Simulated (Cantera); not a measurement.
Input (Python, Cantera):

```python
import numpy as np
import cantera as ct

gas = ct.Solution("gri30.yaml")
gas.TPX = 1973, 18000, {'CH4': 1, 'H2O': 0.58}
inlet = ct.Reservoir(gas, clone=True)

reactor = ct.IdealGasConstPressureReactor(gas, energy="off", clone=False)
exhaust = ct.Reservoir(gas, clone=True)
tau = [1.4, 0.4, 0.11, 0.03, 0.0084, 0.0023, 0.00064][0]
for a, b in ((inlet, reactor), (reactor, exhaust)):
    ct.MassFlowController(a, b, mdot=lambda t: reactor.mass / tau)
net = ct.ReactorNet([reactor])
show = ['CH4', 'H2O', 'CH2CO', 'HCO', 'H2O2', 'H']

rows = []
print(f"{'tau/s':>10s}{'T/K':>9s}" + "".join(f"{s:>11s}" for s in show))
for tau in [1.4, 0.4, 0.11, 0.03, 0.0084, 0.0023, 0.00064]:
    net.initial_time = 0.0
    net.advance(30 * tau)
    before = gas.X
    net.advance(40 * tau)
    drift = np.max(np.abs(gas.X - before) / (gas.X + 1e-9))
    rows.append([gas.T, *gas[show].X, drift])
    print(f"{tau:10.3e}{gas.T:9.1f}" + "".join(f"{x:11.3e}" for x in gas[show].X))
```

Output:

```
     tau/s      T/K        CH4        H2O      CH2CO        HCO       H2O2          H
 1.400e+00   1973.0  5.932e-03  1.238e-02  4.234e-06  3.536e-08  7.735e-14  2.651e-03
 4.000e-01   1973.0  1.091e-02  3.370e-02  1.249e-05  4.430e-08  5.505e-13  2.531e-03
 1.100e-01   1973.0  2.033e-02  7.635e-02  3.432e-05  7.949e-08  2.681e-12  2.335e-03
 3.000e-02   1973.0  3.828e-02  1.373e-01  7.669e-05  1.662e-07  8.049e-12  2.058e-03
 8.400e-03   1973.0  7.307e-02  1.964e-01  1.235e-04  3.126e-07  1.464e-11  1.725e-03
 2.300e-03   1973.0  1.423e-01  2.423e-01  1.430e-04  5.214e-07  1.890e-11  1.350e-03
 6.400e-04   1973.0  2.627e-01  2.830e-01  1.142e-04  7.551e-07  2.091e-11  9.305e-04
```

Model: GRI-Mech 3.0 (53 species, 325 reactions), integrated in Cantera. GRI-Mech 3.0 stops at C3 and has no aromatics, soot or wall deposition, so with more carbon than oxygen in the feed, carbon stays in small species such as C2H2 where larger ones or solid carbon would form.
